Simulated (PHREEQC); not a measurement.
PHREEQC input (Pitzer model, pitzer.dat):

```
SOLUTION 1
  temp 40
  units mol/kgw
  pH 7 charge
  S(6) 0.71
  Mg 0.71
END
```

Output:

```
Initial solution 1.

-----------------------------Solution composition------------------------------

	Elements           Molality       Moles

	Mg                7.100e-01   7.100e-01
	S(6)              7.100e-01   7.100e-01

----------------------------Description of solution----------------------------

                                       pH  =   6.413      Charge balance
                                       pe  =   4.000
    Specific Conductance (µS/cm,  40°C)  = 54985
                        Density (g/cm³)  =   1.07415
                               Volume (L)  =   1.01053
                        Activity of water  =   0.987
                 Ionic strength (mol/kgw)  =   2.840e+00
                       Mass of water (kg)  =   1.000e+00
                 Total alkalinity (eq/kg)  =   2.832e-15
                       Temperature (°C)  =  40.00
                  Electrical balance (eq)  =  -1.669e-09
 Percent error, 100*(Cat-|An|)/(Cat+|An|)  =  -0.00
                               Iterations  =  10
                         Gamma iterations  =   4
                      Osmotic coefficient  =   0.50954
                         Density of water  =   0.99221
                                  Total H  = 1.110124e+02
                                  Total O  = 5.834622e+01

----------------------------Distribution of species----------------------------

                                                    MacInnes  MacInnes
                                MacInnes       Log       Log       Log    mole V
   Species          Molality    Activity  Molality  Activity     Gamma  cm³/mol

   H+              7.398e-07   3.862e-07    -6.131    -6.413    -0.282      0.00
   OH-             3.210e-07   7.483e-08    -6.493    -7.126    -0.632      1.10
   H2O             5.551e+01   9.870e-01     1.744    -0.006     0.000     18.16
Mg            7.100e-01
   Mg+2            7.100e-01   7.596e-02    -0.149    -1.119    -0.971    -19.57
   MgOH+           2.491e-06   1.048e-06    -5.604    -5.980    -0.376     (0)
S(6)          7.100e-01
   SO4-2           7.100e-01   2.419e-02    -0.149    -1.616    -1.468     23.34
   HSO4-           2.072e-06   1.365e-06    -5.684    -5.865    -0.181     42.45

------------------------------Saturation indices-------------------------------

  Phase               SI** log IAP   log K(313 K,   1 atm)

  Brucite          -4.66    -15.37  -10.71  Mg(OH)2
  Epsomite         -1.03     -2.78   -1.75  MgSO4:7H2O
  H2O(g)           -1.14     -0.01    1.14  H2O
  Hexahydrite      -1.16     -2.77   -1.61  MgSO4:6H2O
  Kieserite        -2.19     -2.74   -0.55  MgSO4:H2O
  Leonhardite      -1.87     -2.76   -0.89  MgSO4:4H2O
  Pentahydrite     -1.48     -2.76   -1.28  MgSO4:5H2O

**For a gas, SI = log10(fugacity). Fugacity = pressure * phi / 1 atm.
  For ideal gases, phi = 1.
```

No solid was allowed to form. Constants without temperature data keep their 25 °C values here. Rows of some solids may be left out of the saturation table. The pe isn't typed and stays at its default of 4, so the indices of metals, sulfur and redox gases mean little. Solids whose constants lack an enthalpy keep their 25 °C log K in the table.
